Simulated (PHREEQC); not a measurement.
# Arsenic or selenium liquor: an equilibrium model

Make-up at 25 °C: 1.4 mmol/kgw H3AsO3, 0.091 mmol/kgw ZnSO4 and 0.23 mmol/kgw NaCl. Closed to the air; pH follows from the charge balance.

All values are PHREEQC results (ion-association model, wateq4f.dat), not measurements.

Question: Give the saturation index SI = log(IAP/K) of Zn(OH)2-a (Zn(OH)2), Zincite(c) (ZnO), Arsenolite (As2O3), Zn(OH)2-e (Zn(OH)2), before anything precipitates. Which could form?

Answer: Zn(OH)2-a -4.58; Zincite(c) -3.27; Arsenolite -4.33; Zn(OH)2-e -3.63. All of them are undersaturated. (pH 5.98.)
